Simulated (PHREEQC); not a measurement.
Part of a PHREEQC output (ion-association model, phreeqc.dat) (species under 1e-09 mol/kgw left out):

```
Initial solution 1.

-----------------------------Solution composition------------------------------

	Elements           Molality       Moles

	Cl                2.300e-04   2.300e-04
	F                 6.300e-03   6.300e-03
	K                 5.100e-03   5.100e-03
	S(6)              1.600e-04   1.600e-04

----------------------------Description of solution----------------------------

                                       pH  =   3.623      Charge balance
                                       pe  =   4.000
    Specific Conductance (µS/cm,  21°C)  = 662
                        Density (g/cm³)  =   0.99827
                               Volume (L)  =   1.00208
                        Activity of water  =   1.000
                 Ionic strength (mol/kgw)  =   5.505e-03
                       Mass of water (kg)  =   1.000e+00
                 Total alkalinity (eq/kg)  =  -1.750e-03
                       Temperature (°C)  =  21.00
                  Electrical balance (eq)  =   3.524e-18
 Percent error, 100*(Cat-|An|)/(Cat+|An|)  =   0.00
                               Iterations  =   8
                                  Total H  = 1.110142e+02
                                  Total O  = 5.550686e+01

----------------------------Distribution of species----------------------------

                                               Log       Log       Log    mole V
   Species          Molality    Activity  Molality  Activity     Gamma  cm³/mol

   H+              2.556e-04   2.380e-04    -3.593    -3.623    -0.031      0.00
   H2O             5.551e+01   9.998e-01     1.744    -0.000     0.000     18.05
Cl            2.300e-04
   Cl-             2.300e-04   2.125e-04    -3.638    -3.673    -0.034     17.98
F             6.300e-03
   F-              4.782e-03   4.416e-03    -2.320    -2.355    -0.035     -1.33
   HF              1.466e-03   1.468e-03    -2.834    -2.833     0.001     12.31
   HF2-            2.603e-05   2.406e-05    -4.585    -4.619    -0.034     21.90
K             5.100e-03
   K+              5.096e-03   4.706e-03    -2.293    -2.327    -0.035      8.91
   KSO4-           3.752e-06   3.475e-06    -5.426    -5.459    -0.033     34.03
S(6)          1.600e-04
   SO4-2           1.537e-04   1.128e-04    -3.813    -3.948    -0.134     14.11
   KSO4-           3.752e-06   3.475e-06    -5.426    -5.459    -0.033     34.03
   HSO4-           2.592e-06   2.396e-06    -5.586    -5.621    -0.034     40.03

------------------------------Saturation indices-------------------------------

  Phase               SI** log IAP   log K(294 K,   1 atm)

  H2(g)           -15.29    -18.38   -3.09  H2
  H2O(g)           -1.61     -0.00    1.61  H2O
  O2(g)           -54.07    -56.93   -2.86  O2
  Sylvite          -6.88     -6.00    0.88  KCl

**For a gas, SI = log10(fugacity). Fugacity = pressure * phi / 1 atm.
  For ideal gases, phi = 1.
```

Task: What share of the F does its main species hold, and what mean charge does dissolved F carry?

Result: F- holds 76 % of the F; over all its species the charge per F is -0.76.

This is a speciation only: nothing precipitates in the calculation. Rows of some solids may be left out of the saturation table. The pe isn't typed and stays at its default of 4, so the indices of metals, sulfur and redox gases mean little.
